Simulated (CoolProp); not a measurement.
A single-stage vapour-compression cycle with R1234ze(Z): evaporating at 323.15 K (dew point), condensing at 386.15 K (bubble point), superheat 10 K, subcooling 5 K, compressor efficiency 0.85, no pressure losses. Each further row changes one setting.

The numbers come from the reference Helmholtz-energy equation of state, Akasaka 2019 in CoolProp.

```csv
case,cooling COP,pressure ratio,discharge temperature (K),refrigerating effect (kJ/kg),volumetric capacity (kJ/m³)
as stated,3.03,4.52,396.4,114,2050
evaporating temperature 328.15 K,(withheld),3.92,396.3,117,(withheld)
condensing temperature 381.15 K,(withheld),4.08,391.4,122,2200
subcooling 10 K,3.25,4.52,396.4,122,2200
superheat 20 K,(withheld),4.52,405.3,124,2140
compressor efficiency 0.75,(withheld),4.52,400.1,114,2050
```

Problem. What belongs in the gaps?

Solution. 
- evaporating temperature 328.15 K, cooling COP: 3.45
- evaporating temperature 328.15 K, volumetric capacity (kJ/m³): 2430
- condensing temperature 381.15 K, cooling COP: 3.47
- superheat 20 K, cooling COP: 3.13
- compressor efficiency 0.75, cooling COP: 2.67
